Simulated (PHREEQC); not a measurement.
Part of a PHREEQC output (ion-association model, phreeqc.dat) (species under 1e-09 mol/kgw left out):

```
Initial solution 1.

-----------------------------Solution composition------------------------------

	Elements           Molality       Moles

	Cl                3.333e-03   3.333e-03
	F                 4.200e-02   4.200e-02
	N(-3)             3.300e-03   3.300e-03
	Na                4.203e-02   4.203e-02

----------------------------Description of solution----------------------------

                                       pH  =   6.508      Charge balance
                                       pe  =   4.000
    Specific Conductance (µS/cm,  55°C)  = 7420
                        Density (g/cm³)  =   0.98754
                               Volume (L)  =   1.01458
                        Activity of water  =   0.998
                 Ionic strength (mol/kgw)  =   4.465e-02
                       Mass of water (kg)  =   1.000e+00
                 Total alkalinity (eq/kg)  =   6.005e-14
                       Temperature (°C)  =  55.00
                  Electrical balance (eq)  =  -6.636e-13
 Percent error, 100*(Cat-|An|)/(Cat+|An|)  =  -0.00
                               Iterations  =   4
                                  Total H  = 1.110256e+02
                                  Total O  = 5.550622e+01

----------------------------Distribution of species----------------------------

                                               Log       Log       Log    mole V
   Species          Molality    Activity  Molality  Activity     Gamma  cm³/mol

   H+              3.647e-07   3.105e-07    -6.438    -6.508    -0.070      0.00
   OH-             2.906e-07   2.353e-07    -6.537    -6.628    -0.092     -3.59
   H2O             5.551e+01   9.985e-01     1.744    -0.001     0.000     18.28
Cl            3.333e-03
   Cl-             3.333e-03   2.708e-03    -2.477    -2.567    -0.090     18.38
F             4.200e-02
   F-              4.131e-02   3.346e-02    -1.384    -1.475    -0.092     -1.42
   NaF             6.485e-04   6.552e-04    -3.188    -3.184     0.004      8.06
   HF              2.729e-05   2.757e-05    -4.564    -4.560     0.004     13.45
   HF2-            4.933e-06   4.038e-06    -5.307    -5.394    -0.087     22.85
N(-3)         3.300e-03
   NH4+            3.268e-03   2.613e-03    -2.486    -2.583    -0.097     18.45
   NH3             3.230e-05   3.263e-05    -4.491    -4.486     0.004     24.85
Na            4.203e-02
   Na+             4.138e-02   3.403e-02    -1.383    -1.468    -0.085     -0.15
   NaF             6.485e-04   6.552e-04    -3.188    -3.184     0.004      8.06

------------------------------Saturation indices-------------------------------

  Phase               SI** log IAP   log K(328 K,   1 atm)

  H2(g)           -21.15    -24.28   -3.14  H2
  H2O(g)           -0.81     -0.00    0.81  H2O
  Halite           -5.63     -4.04    1.59  NaCl
  NH3(g)           -5.73     -4.49    1.24  NH3
  O2(g)           -31.97    -35.02   -3.05  O2

**For a gas, SI = log10(fugacity). Fugacity = pressure * phi / 1 atm.
  For ideal gases, phi = 1.
```

Problem. What share of the F does its main species hold, and what mean charge does dissolved F carry?

Solution. F- holds 98 % of the F; over all its species the charge per F is -0.98.

Precipitation was switched off in this run. At this temperature some constants are extrapolated from 25 °C, and those without enthalpy data are left unchanged. Rows of some solids may be left out of the saturation table. The pe isn't typed and stays at its default of 4, so the indices of metals, sulfur and redox gases mean little. Solids whose constants lack an enthalpy keep their 25 °C log K in the table.
